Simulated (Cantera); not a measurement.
Standard-state values (1 bar) from the NASA 1993 polynomials, evaluated with Cantera. Values are per mole of reaction as written; species without (g) are pure solids or liquids, kept so even where they would boil at 1 bar. ZrN: taken at fixed stoichiometry.

N2O(g) + Zr → NO(g) + ZrN, with ΔH° = -355.6 kJ and ΔS° = -9.2 J/K at 300 K.

How far is the shortcut ΔG° ≈ ΔH°(300 K) − T·ΔS°(300 K) from the full temperature-dependent value at 848, 898, 948, 998, 1048, 1098, 1148, 1198 K?


| T (K) | shortcut (kJ) | full (kJ) | difference (kJ) | difference in log10 K | condensed phases |
|---|---|---|---|---|---|
| 848 | -347.8 | -349.6 | 1.8 | -0.11 | Zr(α), ZrN(s) |
| 898 | -347.3 | -349.4 | 2.1 | -0.12 | Zr(α), ZrN(s) |
| 948 | -346.9 | -349.2 | 2.3 | -0.13 | Zr(α), ZrN(s) |
| 998 | -346.4 | -349.0 | 2.6 | -0.13 | Zr(α), ZrN(s) |
| 1048 | -346.0 | -348.8 | 2.8 | -0.14 | Zr(α), ZrN(s) |
| 1098 | -345.5 | -348.6 | 3.1 | -0.15 | Zr(α), ZrN(s) |
| 1148 | -345.0 | -348.3 | 3.3 | -0.15 | Zr(β), ZrN(s) |
| 1198 | -344.6 | -348.0 | 3.4 | -0.15 | Zr(β), ZrN(s) |
The shortcut ignores heat capacities and the phase changes listed.
